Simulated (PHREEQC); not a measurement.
A solution holds 4.1 mmol/kgw HF, 0.049 mmol/kgw (CH3)4NF, 0.23 mmol/kgw (NH4)2SiF6 and 8.9 mmol/kgw H3PO4, at 25 °C. It is in equilibrium with CO2 at log p = -3.4 (atm). Otherwise closed; pH follows from the charge balance.

Model: ion-association model, wateq4f.dat, run in PHREEQC.

Question: The ionic strength comes out as 0.00637 mol/kgw. What activity coefficients do SiF6-2, H+, NH4+, HF2-, H2PO4- get?

Answer: SiF6-2 0.72, H+ 0.93, NH4+ 0.92, HF2- 0.92, H2PO4- 0.92.

No solid was allowed to form. (CH3)4N+ isn't in the database: it is added as a free cation with an ion size of 4 Å. H3PO4, which wateq4f.dat lacks, is added to it with the constant of phreeqc.dat. SiF6-2 is the database's only silicon fluoride.
